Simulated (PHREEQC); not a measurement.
Part of a PHREEQC output (ion-association model, phreeqc.dat) (species under 1e-09 mol/kgw left out):

```
Initial solution 1.

-----------------------------Solution composition------------------------------

	Elements           Molality       Moles

	C(4)              2.800e-03   2.800e-03
	K                 5.600e-03   5.600e-03
	N(-3)             2.300e-03   2.300e-03
	Na                2.200e-04   2.200e-04
	Si                1.100e-04   1.100e-04

----------------------------Description of solution----------------------------

                                       pH  =  10.945      Charge balance
                                       pe  =   4.000
    Specific Conductance (µS/cm,  20°C)  = 743
                        Density (g/cm³)  =   0.99855
                               Volume (L)  =   1.00190
                        Activity of water  =   1.000
                 Ionic strength (mol/kgw)  =   8.205e-03
                       Mass of water (kg)  =   1.000e+00
                 Total alkalinity (eq/kg)  =   8.120e-03
                       Total CO2 (mol/kg)  =   2.800e-03
                       Temperature (°C)  =  20.00
                  Electrical balance (eq)  =  -3.361e-18
 Percent error, 100*(Cat-|An|)/(Cat+|An|)  =  -0.00
                               Iterations  =   9
                                  Total H  = 1.110209e+02
                                  Total O  = 5.551572e+01

----------------------------Distribution of species----------------------------

                                               Log       Log       Log    mole V
   Species          Molality    Activity  Molality  Activity     Gamma  cm³/mol

   OH-             6.638e-04   6.033e-04    -3.178    -3.219    -0.042     -4.27
   H2O             5.551e+01   9.998e-01     1.744    -0.000     0.000     18.05
C(4)          2.800e-03
   CO3-2           2.319e-03   1.612e-03    -2.635    -2.793    -0.158     -5.52
   HCO3-           4.756e-04   4.343e-04    -3.323    -3.362    -0.039     24.35
   NaCO3-          5.000e-06   4.552e-06    -5.301    -5.342    -0.041     -1.45
   NaHCO3          4.916e-08   4.925e-08    -7.308    -7.308     0.001      1.80
   CO2             1.185e-08   1.187e-08    -7.926    -7.926     0.001     34.19
K             5.600e-03
   K+              5.600e-03   5.091e-03    -2.252    -2.293    -0.041      8.89
N(-3)         2.300e-03
   NH3             2.230e-03   2.234e-03    -2.652    -2.651     0.001     24.19
   NH4+            7.028e-05   6.370e-05    -4.153    -4.196    -0.043     17.84
Na            2.200e-04
   Na+             2.150e-04   1.960e-04    -3.668    -3.708    -0.040     -1.68
   NaCO3-          5.000e-06   4.552e-06    -5.301    -5.342    -0.041     -1.45
   NaHCO3          4.916e-08   4.925e-08    -7.308    -7.308     0.001      1.80
Si            1.100e-04
   H3SiO4-         1.010e-04   9.190e-05    -3.996    -4.037    -0.041     27.89
   H4SiO4          8.446e-06   8.462e-06    -5.073    -5.073     0.001     52.53
   H2SiO4-2        5.668e-07   3.940e-07    -6.247    -6.404    -0.158     (0)

------------------------------Saturation indices-------------------------------

  Phase               SI** log IAP   log K(293 K,   1 atm)

  Chalcedony       -1.46     -5.07   -3.61  SiO2
  CO2(g)           -6.52     -7.93   -1.41  CO2
  H2(g)           -29.93    -33.02   -3.09  H2
  H2O(g)           -1.63     -0.00    1.63  H2O
  NH3(g)           -4.55     -2.65    1.90  NH3
  O2(g)           -25.13    -27.98   -2.85  O2
  Quartz           -1.02     -5.07   -4.06  SiO2
  SiO2(a)          -2.32     -5.07   -2.75  SiO2

**For a gas, SI = log10(fugacity). Fugacity = pressure * phi / 1 atm.
  For ideal gases, phi = 1.
```

What share of the Na does its main species hold, and what mean charge does dissolved Na carry?

Na+ holds 98 % of the Na; over all its species the charge per Na is 0.95.

Precipitation was switched off in this run. Complexes and solids missing from the database can't appear. Rows of some solids may be left out of the saturation table. The pe isn't typed and stays at its default of 4, so the indices of metals, sulfur and redox gases mean little.
